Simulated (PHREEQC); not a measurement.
PHREEQC input (ion-association model, phreeqc.dat):

```
SOLUTION 1
  temp 25
  units mol/kgw
  pH 7 charge
  S(6) 0.011
  Zn 0.011
END
```

Output (species under 1e-08 mol/kgw left out):

```
Initial solution 1.

-----------------------------Solution composition------------------------------

	Elements           Molality       Moles

	S(6)              1.100e-02   1.100e-02
	Zn                1.100e-02   1.100e-02

----------------------------Description of solution----------------------------

                                       pH  =   5.745      Charge balance
                                       pe  =   4.000
    Specific Conductance (µS/cm,  25°C)  = 1546
                        Density (g/cm³)  =   0.99882
                               Volume (L)  =   1.00296
                        Activity of water  =   1.000
                 Ionic strength (mol/kgw)  =   2.934e-02
                       Mass of water (kg)  =   1.000e+00
                 Total alkalinity (eq/kg)  =   1.655e-14
                       Temperature (°C)  =  25.00
                  Electrical balance (eq)  =  -6.043e-13
 Percent error, 100*(Cat-|An|)/(Cat+|An|)  =  -0.00
                               Iterations  =   5
                                  Total H  = 1.110124e+02
                                  Total O  = 5.555022e+01

----------------------------Distribution of species----------------------------

                                               Log       Log       Log    mole V
   Species          Molality    Activity  Molality  Activity     Gamma  cm³/mol

   H+              2.057e-06   1.800e-06    -5.687    -5.745    -0.058      0.00
   H2O             5.551e+01   9.997e-01     1.744    -0.000     0.000     18.07
S(6)          1.100e-02
   SO4-2           7.131e-03   3.795e-03    -2.147    -2.421    -0.274     15.04
   ZnSO4           3.459e-03   3.482e-03    -2.461    -2.458     0.003     21.71
   Zn(SO4)2-2      2.049e-04   1.074e-04    -3.689    -3.969    -0.280    -12.40
   HSO4-           7.805e-07   6.642e-07    -6.108    -6.178    -0.070     40.41
Zn            1.100e-02
   Zn+2            7.334e-03   3.914e-03    -2.135    -2.407    -0.273    -24.97
   ZnSO4           3.459e-03   3.482e-03    -2.461    -2.458     0.003     21.71
   Zn(SO4)2-2      2.049e-04   1.074e-04    -3.689    -3.969    -0.280    -12.40
   ZnOH+           2.801e-06   2.383e-06    -5.553    -5.623    -0.070     (0)
   Zn(OH)2         1.510e-08   1.520e-08    -7.821    -7.818     0.003     (0)

------------------------------Saturation indices-------------------------------

  Phase               SI** log IAP   log K(298 K,   1 atm)

  H2(g)           -19.54    -22.64   -3.10  H2
  H2O(g)           -1.50     -0.00    1.50  H2O
  O2(g)           -44.21    -47.10   -2.89  O2
  Zn(OH)2(e)       -2.42      9.08   11.50  Zn(OH)2

**For a gas, SI = log10(fugacity). Fugacity = pressure * phi / 1 atm.
  For ideal gases, phi = 1.
```

No solid was allowed to form. Rows of some solids may be left out of the saturation table. The pe isn't typed and stays at its default of 4, so the indices of metals, sulfur and redox gases mean little.
